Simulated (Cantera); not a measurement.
Charge: 1 mol CH3OH, 0.024 mol NH3, at 0.310 bar.

Cantera equilibrium calculation (NASA polynomials, part measured and part estimated; ideal gas, pure solids and liquids). Candidate condensed phases: C, C6H6, C7H8, C8H18, H2O; 136 gas species. Rates play no part.

At 1398 K, list the 5 most abundant gas species with their mole fractions, and the condensed phases.

H2 0.667, CO 0.328, N2 0.00393, CH4 0.000426, H2O 0.000363. Condensed: gas only.
